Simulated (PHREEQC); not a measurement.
PHREEQC input (ion-association model, phreeqc.dat):

```
SOLUTION 1
  temp 93
  units mol/kgw
  pH 7 charge
  P 0.066
  Na 0.066
  Cl 0.0023
  K 0.0023
END
```

Output (species under 1e-08 mol/kgw left out):

```
Initial solution 1.

-----------------------------Solution composition------------------------------

	Elements           Molality       Moles

	Cl                2.300e-03   2.300e-03
	K                 2.300e-03   2.300e-03
	Na                6.600e-02   6.600e-02
	P                 6.600e-02   6.600e-02

----------------------------Description of solution----------------------------

                                       pH  =   4.554      Charge balance
                                       pe  =   4.000
    Specific Conductance (µS/cm,  93°C)  = 14094
                        Density (g/cm³)  =   0.96905
                               Volume (L)  =   1.04029
                        Activity of water  =   0.998
                 Ionic strength (mol/kgw)  =   6.873e-02
                       Mass of water (kg)  =   1.000e+00
                 Total alkalinity (eq/kg)  =  -6.471e-11
                       Temperature (°C)  =  93.00
                  Electrical balance (eq)  =   1.973e-10
 Percent error, 100*(Cat-|An|)/(Cat+|An|)  =   0.00
                               Iterations  =   9
                                  Total H  = 1.111444e+02
                                  Total O  = 5.577022e+01

----------------------------Distribution of species----------------------------

                                               Log       Log       Log    mole V
   Species          Molality    Activity  Molality  Activity     Gamma  cm³/mol

   H+              3.405e-05   2.795e-05    -4.468    -4.554    -0.086      0.00
   OH-             2.076e-08   1.583e-08    -7.683    -7.801    -0.118     -4.90
   H2O             5.551e+01   9.977e-01     1.744    -0.001     0.000     18.70
Cl            2.300e-03
   Cl-             2.300e-03   1.763e-03    -2.638    -2.754    -0.116     17.06
K             2.300e-03
   K+              2.299e-03   1.758e-03    -2.638    -2.755    -0.117     10.33
   KHPO4-          6.764e-07   5.321e-07    -6.170    -6.274    -0.104     35.28
Na            6.600e-02
   Na+             6.598e-02   5.150e-02    -1.181    -1.288    -0.108      0.57
   NaHPO4-         1.982e-05   1.559e-05    -4.703    -4.807    -0.104     41.18
P             6.600e-02
   H2PO4-          6.516e-02   5.126e-02    -1.186    -1.290    -0.104     31.21
   HPO4-2          4.153e-04   1.553e-04    -3.382    -3.809    -0.427      2.75
   H3PO4           4.018e-04   4.082e-04    -3.396    -3.389     0.007     49.28
   NaHPO4-         1.982e-05   1.559e-05    -4.703    -4.807    -0.104     41.18
   KHPO4-          6.764e-07   5.321e-07    -6.170    -6.274    -0.104     35.28

------------------------------Saturation indices-------------------------------

  Phase               SI** log IAP   log K(366 K,   1 atm)

  H2(g)           -17.38    -20.50   -3.11  H2
  H2O(g)           -0.12     -0.00    0.12  H2O
  Halite           -5.66     -4.04    1.61  NaCl
  O2(g)           -30.40    -33.52   -3.11  O2
  Sylvite          -6.69     -5.51    1.18  KCl

**For a gas, SI = log10(fugacity). Fugacity = pressure * phi / 1 atm.
  For ideal gases, phi = 1.
```

This is a speciation only: nothing precipitates in the calculation. Species that the database lacks are ignored. Constants without temperature data keep their 25 °C values here. Rows of some solids may be left out of the saturation table. The pe isn't typed and stays at its default of 4, so the indices of metals, sulfur and redox gases mean little. Solids whose constants lack an enthalpy keep their 25 °C log K in the table.
